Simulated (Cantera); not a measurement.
An isothermal, constant-pressure homogeneous reactor starts with C₂H₆ : O₂ : N₂ = 0.011 : 0.0068 : 1 (molar parts), equivalence ratio 5.7, at 1600 K and 1.40 bar. Integrator tolerance rtol = 1e-08.

Model: GRI-Mech 3.0 (53 species, 325 reactions), integrated in Cantera. GRI-Mech 3.0 stops at C3 and has no aromatics, soot or wall deposition, so with more carbon than oxygen in the feed, carbon stays in small species such as C2H2 where larger ones or solid carbon would form.

### Question
What does this change do: temperature 1600 to 950 K?

### Answer
```
quantity                                             before                                    after
-----------------  ----------------------------------------  ---------------------------------------
x(C₂H₆) at 4.00 s  8.48e-8 (gas-phase equilibrium 1.45e-10)  0.00835 (gas-phase equilibrium 4.56e-7)
x(O₂) at 4.00 s       <1e-12 (gas-phase equilibrium <1e-12)   0.00561 (gas-phase equilibrium <1e-12)
x(HO₂) at 4.00 s      <1e-12 (gas-phase equilibrium <1e-12)   9.33e-6 (gas-phase equilibrium <1e-12)
x(CH₂) at 4.00 s   1.84e-9 (gas-phase equilibrium 4.20e-11)    <1e-12 (gas-phase equilibrium <1e-12)
x(CO) at 4.00 s      0.00837 (gas-phase equilibrium 0.0130)   5.38e-5 (gas-phase equilibrium 0.0131)
x(CO₂) at 4.00 s   0.000499 (gas-phase equilibrium 4.08e-9)  1.43e-6 (gas-phase equilibrium 2.82e-6)
```
Below about 1000 K GRI-Mech 3.0 lacks low-temperature oxidation paths.

### Question
What does this change do: 0.055 parts CH4 added?

### Answer
```json
[
 {"quantity": "x(C₂H₆) at 4.00 s", "before": "8.48e-8 (gas-phase equilibrium 1.45e-10)", "after": "3.00e-7 (gas-phase equilibrium 5.47e-8)"},
 {"quantity": "x(O₂) at 4.00 s", "before": "<1e-12 (gas-phase equilibrium <1e-12)", "after": "<1e-12 (gas-phase equilibrium <1e-12)"},
 {"quantity": "x(HO₂) at 4.00 s", "before": "<1e-12 (gas-phase equilibrium <1e-12)", "after": "<1e-12 (gas-phase equilibrium <1e-12)"},
 {"quantity": "x(CH₂) at 4.00 s", "before": "1.84e-9 (gas-phase equilibrium 4.20e-11)", "after": "1.36e-9 (gas-phase equilibrium 4.40e-10)"},
 {"quantity": "x(CO) at 4.00 s", "before": "0.00837 (gas-phase equilibrium 0.0130)", "after": "0.00906 (gas-phase equilibrium 0.0118)"},
 {"quantity": "x(CO₂) at 4.00 s", "before": "0.000499 (gas-phase equilibrium 4.08e-9)", "after": "8.93e-5 (gas-phase equilibrium 1.10e-9)"}
]
```
